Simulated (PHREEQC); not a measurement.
PHREEQC input (ion-association model, phreeqc.dat):

```
SOLUTION 1
  temp 25
  units mmol/kgw
  pH 7 charge
  F 11
  Cl 94.6
  Al 30
  K 4.6
END
```

Output (species under 1e-10 mol/kgw left out):

```
Initial solution 1.

-----------------------------Solution composition------------------------------

	Elements           Molality       Moles

	Al                3.000e-02   3.000e-02
	Cl                9.460e-02   9.460e-02
	F                 1.100e-02   1.100e-02
	K                 4.600e-03   4.600e-03

----------------------------Description of solution----------------------------

                                       pH  =   2.052      Charge balance
                                       pe  =   4.000
    Specific Conductance (µS/cm,  25°C)  = 11036
                        Density (g/cm³)  =   1.00060
                               Volume (L)  =   1.00396
                        Activity of water  =   0.998
                 Ionic strength (mol/kgw)  =   1.629e-01
                       Mass of water (kg)  =   1.000e+00
                 Total alkalinity (eq/kg)  =  -1.100e-02
                       Temperature (°C)  =  25.00
                  Electrical balance (eq)  =   1.344e-14
 Percent error, 100*(Cat-|An|)/(Cat+|An|)  =   0.00
                               Iterations  =  13
                                  Total H  = 1.110235e+02
                                  Total O  = 5.550623e+01

----------------------------Distribution of species----------------------------

                                               Log       Log       Log    mole V
   Species          Molality    Activity  Molality  Activity     Gamma  cm³/mol

   H+              1.101e-02   8.868e-03    -1.958    -2.052    -0.094      0.00
   H2O             5.551e+01   9.976e-01     1.744    -0.001     0.000     18.07
Al            3.000e-02
   Al+3            1.928e-02   2.757e-03    -1.715    -2.560    -0.845    -40.91
   AlF+2           1.043e-02   3.454e-03    -1.982    -2.462    -0.480     (0)
   AlF2+           2.858e-04   2.168e-04    -3.544    -3.664    -0.120     (0)
   AlOH+2          9.299e-06   3.080e-06    -5.032    -5.511    -0.480    -26.99
   AlF3            3.294e-07   3.420e-07    -6.482    -6.466     0.016     (0)
   Al(OH)2+        3.580e-09   2.716e-09    -8.446    -8.566    -0.120     (0)
Cl            9.460e-02
   Cl-             9.460e-02   6.914e-02    -1.024    -1.160    -0.136     18.42
F             1.100e-02
   AlF+2           1.043e-02   3.454e-03    -1.982    -2.462    -0.480     (0)
   AlF2+           2.858e-04   2.168e-04    -3.544    -3.664    -0.120     (0)
   HF              1.605e-06   1.666e-06    -5.795    -5.778     0.016     12.50
   AlF3            3.294e-07   3.420e-07    -6.482    -6.466     0.016     (0)
   F-              1.732e-07   1.253e-07    -6.762    -6.902    -0.141     -0.97
K             4.600e-03
   K+              4.600e-03   3.347e-03    -2.337    -2.475    -0.138      9.31

------------------------------Saturation indices-------------------------------

  Phase               SI** log IAP   log K(298 K,   1 atm)

  Al(OH)3(a)       -7.21      3.59   10.80  Al(OH)3
  Gibbsite         -4.52      3.59    8.11  Al(OH)3
  H2(g)           -12.15    -15.25   -3.10  H2
  H2O(g)           -1.50     -0.00    1.50  H2O
  O2(g)           -58.98    -61.87   -2.89  O2
  Sylvite          -4.54     -3.64    0.90  KCl

**For a gas, SI = log10(fugacity). Fugacity = pressure * phi / 1 atm.
  For ideal gases, phi = 1.
```

This is a speciation only: nothing precipitates in the calculation. Species that the database lacks are ignored. Fluoro complexes past AlF4- and FeF3 are missing from the database. Rows of some solids may be left out of the saturation table. The pe isn't typed and stays at its default of 4, so the indices of metals, sulfur and redox gases mean little. The printed conductance leaves out ions that have no diffusion coefficient in the database.
